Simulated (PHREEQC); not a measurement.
# Ultrapure water in contact with air or piping: an equilibrium model

Model water analysis in mg/L, 25 °C, pH 6.6, pe 11.2:

```
constituent             mg/L
------------------  --------
Na                   0.00394
K                     0.0119
Ca                   0.00959
Mg                   0.00423
Cl                    0.0125
S(6) as SO4           0.0133
Alkalinity as HCO3     0.042
Si as SiO2          0.000371
```

Valence states are taken as typed.

Equilibrium calculation in PHREEQC: ion-association model, phreeqc.dat.

Task: Give the saturation index SI = log(IAP/K) of Quartz (SiO2), SiO2(a) (SiO2), Chalcedony (SiO2), before anything precipitates. Which could form?

Result: Quartz -4.23; SiO2(a) -5.50; Chalcedony -4.66. All of them are undersaturated.

A positive SI says that a solid can form, not how fast.
